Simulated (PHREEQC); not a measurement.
Part of a PHREEQC output (ion-association model, phreeqc.dat) (species under 1e-09 mol/kgw left out):

```
Initial solution 1.

-----------------------------Solution composition------------------------------

	Elements           Molality       Moles

	F                 1.290e-02   1.290e-02
	N(-3)             5.450e-03   5.450e-03
	P                 9.500e-03   9.500e-03
	Si                1.000e-03   1.000e-03

----------------------------Description of solution----------------------------

                                       pH  =   2.430      Charge balance
                                       pe  =   4.000
    Specific Conductance (µS/cm,  25°C)  = 1949
                        Density (g/cm³)  =   0.99778
                               Volume (L)  =   1.00354
                        Activity of water  =   1.000
                 Ionic strength (mol/kgw)  =   1.053e-02
                       Mass of water (kg)  =   1.000e+00
                 Total alkalinity (eq/kg)  =  -1.695e-02
                       Temperature (°C)  =  25.00
                  Electrical balance (eq)  =  -2.724e-15
 Percent error, 100*(Cat-|An|)/(Cat+|An|)  =  -0.00
                               Iterations  =  13
                                  Total H  = 1.110662e+02
                                  Total O  = 5.554422e+01

----------------------------Distribution of species----------------------------

                                               Log       Log       Log    mole V
   Species          Molality    Activity  Molality  Activity     Gamma  cm³/mol

   H+              4.078e-03   3.718e-03    -2.390    -2.430    -0.040      0.00
   H2O             5.551e+01   9.995e-01     1.744    -0.000     0.000     18.07
F             1.290e-02
   HF              5.717e-03   5.731e-03    -2.243    -2.242     0.001     12.50
   F-              1.145e-03   1.028e-03    -2.941    -2.988    -0.047     -1.25
   SiF6-2          9.981e-04   6.607e-04    -3.001    -3.180    -0.179     42.84
   HF2-            2.511e-05   2.260e-05    -4.600    -4.646    -0.046     22.13
N(-3)         5.450e-03
   NH4+            5.450e-03   4.877e-03    -2.264    -2.312    -0.048     18.02
P             9.500e-03
   H2PO4-          6.362e-03   5.746e-03    -2.196    -2.241    -0.044     33.29
   H3PO4           3.138e-03   3.145e-03    -2.503    -2.502     0.001     47.41
   HPO4-2          1.449e-07   9.594e-08    -6.839    -7.018    -0.179      6.98
Si            1.000e-03
   SiF6-2          9.981e-04   6.607e-04    -3.001    -3.180    -0.179     42.84
   H4SiO4          1.931e-06   1.935e-06    -5.714    -5.713     0.001     52.08

------------------------------Saturation indices-------------------------------

  Phase               SI** log IAP   log K(298 K,   1 atm)

  Chalcedony       -2.16     -5.71   -3.55  SiO2
  H2(g)           -12.91    -16.01   -3.10  H2
  H2O(g)           -1.50     -0.00    1.50  H2O
  NH3(g)          -10.92     -9.13    1.80  NH3
  O2(g)           -57.47    -60.36   -2.89  O2
  Quartz           -1.73     -5.71   -3.98  SiO2
  SiO2(a)          -3.00     -5.71   -2.71  SiO2

**For a gas, SI = log10(fugacity). Fugacity = pressure * phi / 1 atm.
  For ideal gases, phi = 1.
```

**Question.** What share of the F does its main species hold, and what mean charge does dissolved F carry?

**Answer.** SiF6-2 holds 46 % of the F; over all its species the charge per F is -0.25.

This is a speciation only: nothing precipitates in the calculation. SiF6-2 is the database's only silicon fluoride. Rows of some solids may be left out of the saturation table. The pe isn't typed and stays at its default of 4, so the indices of metals, sulfur and redox gases mean little. The printed conductance leaves out ions that have no diffusion coefficient in the database.
